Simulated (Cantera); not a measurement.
Input: 1 mol SiHCl3, 1.3 mol C2H2, 3.1 mol H2.

Equilibrium computed with Cantera from the NASA thermochemical tables; the gas is ideal and each condensed phase is pure. Candidate condensed phases: C, C6H6, C7H8, C8H18, Si, SiC; 109 gas species. The tables' values for SiCl3 are old estimates. Kinetics and transport are ignored.

Q: What condenses at these points (T in K, P in Pa): (2073, 100000); (2323, 240); (2023, 7500); (2223, 1300); (2423, 42000)?

A: 
| T (K) | P in Pa | condensed phases | Si condensed (%) |
|---|---|---|---|
| 2073 | 100000 | C + SiC | 72.5 |
| 2323 | 240 | C | 0.0 |
| 2023 | 7500 | C + SiC | 75.5 |
| 2223 | 1300 | C + SiC | 64.5 |
| 2423 | 42000 | C + SiC | 58.3 |
